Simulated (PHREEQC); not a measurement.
Part of a PHREEQC output (ion-association model, phreeqc.dat) (species under 1e-09 mol/kgw left out):

```
Initial solution 1.

-----------------------------Solution composition------------------------------

	Elements           Molality       Moles

	Cl                6.100e-03   6.100e-03
	F                 3.100e-02   3.100e-02
	K                 6.100e-03   6.100e-03
	S(6)              3.600e-04   3.600e-04
	Zn                3.600e-04   3.600e-04

----------------------------Description of solution----------------------------

                                       pH  =   2.327      Charge balance
                                       pe  =   4.000
    Specific Conductance (µS/cm,  30°C)  = 3167
                        Density (g/cm³)  =   1.01764
                               Volume (L)  =   0.98377
                        Activity of water  =   0.999
                 Ionic strength (mol/kgw)  =   1.260e-02
                       Mass of water (kg)  =   1.000e+00
                 Total alkalinity (eq/kg)  =  -3.100e-02
                       Temperature (°C)  =  30.00
                           Pressure (atm)  = 500.00
                  Electrical balance (eq)  =  -2.257e-11
 Percent error, 100*(Cat-|An|)/(Cat+|An|)  =  -0.00
                               Iterations  =   7
                                  Total H  = 1.110434e+02
                                  Total O  = 5.550766e+01

----------------------------Distribution of species----------------------------

                                               Log       Log       Log    mole V
   Species          Molality    Activity  Molality  Activity     Gamma  cm³/mol

   H+              5.191e-03   4.709e-03    -2.285    -2.327    -0.042      0.00
   H2O             5.551e+01   9.992e-01     1.744    -0.000     0.000     17.71
Cl            6.100e-03
   Cl-             6.095e-03   5.438e-03    -2.215    -2.265    -0.050     18.51
   ZnCl+           4.860e-06   4.341e-06    -5.313    -5.362    -0.049     -7.32
   ZnCl2           4.895e-09   4.910e-09    -8.310    -8.309     0.001     92.75
F             3.100e-02
   HF              2.534e-02   2.541e-02    -1.596    -1.595     0.001     13.51
   F-              4.836e-03   4.311e-03    -2.315    -2.365    -0.050     -0.04
   HF2-            4.071e-04   3.638e-04    -3.390    -3.439    -0.049     22.44
   ZnF+            1.030e-05   9.204e-06    -4.987    -5.036    -0.049     (0)
K             6.100e-03
   K+              6.093e-03   5.433e-03    -2.215    -2.265    -0.050     10.58
   KSO4-           7.075e-06   6.349e-06    -5.150    -5.197    -0.047     33.47
S(6)          3.600e-04
   SO4-2           2.850e-04   1.836e-04    -3.545    -3.736    -0.191     13.69
   HSO4-           6.243e-05   5.580e-05    -4.205    -4.253    -0.049     39.67
   KSO4-           7.075e-06   6.349e-06    -5.150    -5.197    -0.047     33.47
   ZnSO4           5.477e-06   5.493e-06    -5.261    -5.260     0.001     20.97
   Zn(SO4)2-2      2.962e-08   1.890e-08    -7.528    -7.724    -0.195     -8.87
Zn            3.600e-04
   Zn+2            3.393e-04   2.189e-04    -3.469    -3.660    -0.190    -21.50
   ZnF+            1.030e-05   9.204e-06    -4.987    -5.036    -0.049     (0)
   ZnSO4           5.477e-06   5.493e-06    -5.261    -5.260     0.001     20.97
   ZnCl+           4.860e-06   4.341e-06    -5.313    -5.362    -0.049     -7.32
   Zn(SO4)2-2      2.962e-08   1.890e-08    -7.528    -7.724    -0.195     -8.87
   ZnCl2           4.895e-09   4.910e-09    -8.310    -8.309     0.001     92.75

------------------------------Saturation indices-------------------------------

  Phase               SI** log IAP   log K(303 K, 500 atm)

  H2(g)           -12.71    -16.07   -3.36  H2
  H2O(g)           -1.22     -0.00    1.22  H2O
  O2(g)           -55.91    -59.10   -3.19  O2
  Sylvite          -5.53     -4.53    1.00  KCl
  Zn(OH)2(e)      -10.39      0.99   11.38  Zn(OH)2

**For a gas, SI = log10(fugacity). Fugacity = pressure * phi / 1 atm.
  For ideal gases, phi = 1.
```

### Question
What share of the S does its main species hold, and what mean charge does dissolved S carry?

### Answer
SO4-2 holds 79 % of the S; over all its species the charge per S is -1.78.

This is a speciation only: nothing precipitates in the calculation. Under pressure, the constants of complexes without a molar volume in the database are unreliable. Rows of some solids may be left out of the saturation table. The pe isn't typed and stays at its default of 4, so the indices of metals, sulfur and redox gases mean little. Solids without a molar volume get a wrong pressure term in the table.
